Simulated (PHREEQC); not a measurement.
Part of a PHREEQC output (ion-association model, phreeqc.dat) (species under 1e-09 mol/kgw left out):

```
Initial solution 1.

-----------------------------Solution composition------------------------------

	Elements           Molality       Moles

	Cl                2.600e-03   2.600e-03
	Mn(2)             3.500e-05   3.500e-05
	Na                1.420e-01   1.420e-01
	S(6)              7.104e-02   7.104e-02

----------------------------Description of solution----------------------------

                                       pH  =   3.129      Charge balance
                                       pe  =   4.000
    Specific Conductance (µS/cm,  25°C)  = 11712
                        Density (g/cm³)  =   1.00607
                               Volume (L)  =   1.00409
                        Activity of water  =   0.997
                 Ionic strength (mol/kgw)  =   1.896e-01
                       Mass of water (kg)  =   1.000e+00
                 Total alkalinity (eq/kg)  =  -2.600e-03
                       Temperature (°C)  =  25.00
                  Electrical balance (eq)  =   1.291e-14
 Percent error, 100*(Cat-|An|)/(Cat+|An|)  =   0.00
                               Iterations  =   7
                                  Total H  = 1.110150e+02
                                  Total O  = 5.579036e+01

----------------------------Distribution of species----------------------------

                                               Log       Log       Log    mole V
   Species          Molality    Activity  Molality  Activity     Gamma  cm³/mol

   H+              9.299e-04   7.436e-04    -3.032    -3.129    -0.097      0.00
   H2O             5.551e+01   9.965e-01     1.744    -0.002     0.000     18.07
Cl            2.600e-03
   Cl-             2.600e-03   1.871e-03    -2.585    -2.728    -0.143     18.45
   MnCl+           6.029e-08   4.474e-08    -7.220    -7.349    -0.129     -2.88
Mn(2)         3.500e-05
   Mn+2            1.765e-05   5.871e-06    -4.753    -5.231    -0.478    -17.59
   MnSO4           1.729e-05   1.806e-05    -4.762    -4.743     0.019     22.54
   MnCl+           6.029e-08   4.474e-08    -7.220    -7.349    -0.129     -2.88
Na            1.420e-01
   Na+             1.307e-01   9.805e-02    -0.884    -1.009    -0.125     -0.95
   NaSO4-          1.134e-02   8.499e-03    -1.945    -2.071    -0.125     17.44
S(6)          7.104e-02
   SO4-2           5.801e-02   1.730e-02    -1.237    -1.762    -0.526     16.04
   NaSO4-          1.134e-02   8.499e-03    -1.945    -2.071    -0.125     17.44
   HSO4-           1.670e-03   1.250e-03    -2.777    -2.903    -0.126     40.64
   MnSO4           1.729e-05   1.806e-05    -4.762    -4.743     0.019     22.54

------------------------------Saturation indices-------------------------------

  Phase               SI** log IAP   log K(298 K,   1 atm)

  H2(g)           -14.31    -17.41   -3.10  H2
  H2O(g)           -1.50     -0.00    1.50  H2O
  Halite           -5.31     -3.74    1.57  NaCl
  Hausmannite     -43.70     17.33   61.03  Mn3O4
  Manganite       -17.19      8.15   25.34  MnOOH
  O2(g)           -54.68    -57.57   -2.89  O2
  Pyrochroite     -14.18      1.02   15.20  Mn(OH)2
  Pyrolusite      -26.10     15.28   41.38  MnO2:H2O

**For a gas, SI = log10(fugacity). Fugacity = pressure * phi / 1 atm.
  For ideal gases, phi = 1.
```

What share of the Na does its main species hold, and what mean charge does dissolved Na carry?

Na+ holds 92 % of the Na; over all its species the charge per Na is 0.84.

Precipitation was switched off in this run. Rows of some solids may be left out of the saturation table. The pe isn't typed and stays at its default of 4, so the indices of metals, sulfur and redox gases mean little.
